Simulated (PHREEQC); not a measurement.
Part of a PHREEQC output (ion-association model, phreeqc.dat) (species under 1e-09 mol/kgw left out):

```
Initial solution 1.

-----------------------------Solution composition------------------------------

	Elements           Molality       Moles

	Fe(2)             1.500e-04   1.500e-04
	Mn(2)             1.200e-01   1.200e-01
	S(6)              1.302e-01   1.302e-01

----------------------------Description of solution----------------------------

                                       pH  =   2.237      Charge balance
                                       pe  =   4.000
    Specific Conductance (µS/cm,  25°C)  = 12390
                        Density (g/cm³)  =   1.01445
                               Volume (L)  =   1.00460
                        Activity of water  =   0.997
                 Ionic strength (mol/kgw)  =   2.673e-01
                       Mass of water (kg)  =   1.000e+00
                 Total alkalinity (eq/kg)  =  -2.000e-02
                       Temperature (°C)  =  25.00
                  Electrical balance (eq)  =  -1.388e-16
 Percent error, 100*(Cat-|An|)/(Cat+|An|)  =  -0.00
                               Iterations  =  11
                                  Total H  = 1.110324e+02
                                  Total O  = 5.602682e+01

----------------------------Distribution of species----------------------------

                                               Log       Log       Log    mole V
   Species          Molality    Activity  Molality  Activity     Gamma  cm³/mol

   H+              7.360e-03   5.789e-03    -2.133    -2.237    -0.104      0.00
   H2O             5.551e+01   9.965e-01     1.744    -0.002     0.000     18.07
Fe(2)         1.500e-04
   Fe+2            7.997e-05   2.402e-05    -4.097    -4.620    -0.522    -21.14
   FeSO4           6.639e-05   7.060e-05    -4.178    -4.151     0.027     18.97
   FeHSO4+         3.648e-06   2.686e-06    -5.438    -5.571    -0.133     (0)
Mn(2)         1.200e-01
   Mn+2            6.557e-02   1.969e-02    -1.183    -1.706    -0.522    -17.27
   MnSO4           5.443e-02   5.789e-02    -1.264    -1.237     0.027     22.54
S(6)          1.302e-01
   SO4-2           6.301e-02   1.653e-02    -1.201    -1.782    -0.581     16.34
   MnSO4           5.443e-02   5.789e-02    -1.264    -1.237     0.027     22.54
   HSO4-           1.264e-02   9.305e-03    -1.898    -2.031    -0.133     40.71
   FeSO4           6.639e-05   7.060e-05    -4.178    -4.151     0.027     18.97
   FeHSO4+         3.648e-06   2.686e-06    -5.438    -5.571    -0.133     (0)

------------------------------Saturation indices-------------------------------

  Phase               SI** log IAP   log K(298 K,   1 atm)

  H2(g)           -12.52    -15.62   -3.10  H2
  H2O(g)           -1.50     -0.00    1.50  H2O
  Hausmannite     -40.25     20.78   61.03  Mn3O4
  Manganite       -16.34      9.00   25.34  MnOOH
  Melanterite      -4.20     -6.41   -2.21  FeSO4:7H2O
  O2(g)           -58.24    -61.13   -2.89  O2
  Pyrochroite     -12.43      2.77   15.20  Mn(OH)2
  Pyrolusite      -26.14     15.24   41.38  MnO2:H2O

**For a gas, SI = log10(fugacity). Fugacity = pressure * phi / 1 atm.
  For ideal gases, phi = 1.
```

Task: What share of the Fe does its main species hold, and what mean charge does dissolved Fe carry?

Result: Fe+2 holds 53 % of the Fe; over all its species the charge per Fe is 1.09.

This is a speciation only: nothing precipitates in the calculation. Rows of some solids may be left out of the saturation table. The pe isn't typed and stays at its default of 4, so the indices of metals, sulfur and redox gases mean little.
